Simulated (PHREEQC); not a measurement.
Solution (25 °C): 2.7 mmol/kgw HNO3, 1.7 mmol/kgw AlCl3 and 0.14 mmol/kgw MnSO4. Closed to the air; pH follows from the charge balance.

The numbers come from PHREEQC with the ion-association model, wateq4f.dat.

### Question
Give the saturation index SI = log(IAP/K) of Gibbsite (Al(OH)3), Boehmite (AlOOH), before anything precipitates. Which could form?

### Answer
Gibbsite -3.45; Boehmite -3.93. All of them are undersaturated. (pH 2.61.)

A positive SI says that a solid can form, not how fast.
